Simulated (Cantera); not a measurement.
Reactions in the system Cr-N-O

Cantera with NASA thermochemical tables; ideal gases at 1 bar, condensed phases pure. Values are per mole of reaction as written; species without (g) are pure solids or liquids, kept so even where they would boil at 1 bar.

3 NO2(g) + 2 CrN ⇌ 2 CrO3(g) + 5 N(g)

```csv
T (K),ΔH° (kJ),ΔS° (J/K),ΔG° (kJ),log10 K
300,1909.6,504.0,1758.5,-306.17
875,1914.1,512.9,1465.3,-87.47
925,1914.1,512.9,1439.7,-81.30
975,1914.0,512.8,1414.0,-75.75
1025,1913.8,512.6,1388.4,-70.75
1075,1913.6,512.4,1362.8,-66.22
```

3 NO2(g) + Cr2O3 ⇌ 2 CrO3(g) + 3 NO(g)

| T (K) | ΔH° (kJ) | ΔS° (J/K) | ΔG° (kJ) | log10 K |
|---|---|---|---|---|
| 300 | 720.5 | 364.1 | 611.3 | -106.43 |
| 875 | 708.3 | 341.5 | 409.5 | -24.44 |
| 925 | 707.0 | 340.1 | 392.4 | -22.16 |
| 975 | 705.8 | 338.8 | 375.5 | -20.11 |
| 1025 | 704.4 | 337.5 | 358.5 | -18.27 |
| 1075 | 703.1 | 336.2 | 341.7 | -16.60 |
